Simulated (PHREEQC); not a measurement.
Brine: an equilibrium model

Solution (20 °C): 3.7 mol/kgw CaCl2, 0.3 mol/kgw H3BO3 and 0.37 mol/kgw KBr. Closed to the air; pH follows from the charge balance.

The numbers come from PHREEQC with the Pitzer model, pitzer.dat.

Each row changes one thing in this solution. This is a speciation only: nothing precipitates in the calculation.

```tsv
case	pH	B3O3(OH)4- (mol/kgw)	CaB(OH)4+ (mol/kgw)	B(OH)4- (mol/kgw)	SI of Boric_acid,s (B(OH)3)	SI of Sylvite (KCl)
as made	2.36	9.32e-5	8.35e-5	5.31e-6	+0.05	-0.56
diluted 100-fold with water	5.75	(withheld)	8.05e-7	1.43e-6	-2.49	-4.64
KBr from 0.37 to 0.555 mol/kgw	2.36	8.43e-5	8.37e-5	4.85e-6	(withheld)	-0.38
```

Problem. What belongs in the gaps?

Solution. 
- diluted 100-fold with water, B3O3(OH)4- (mol/kgw): 6.65e-10
- KBr from 0.37 to 0.555 mol/kgw, SI of Boric_acid,s (B(OH)3): +0.02

In brines, pH and single-ion activities rest on the MacInnes convention.
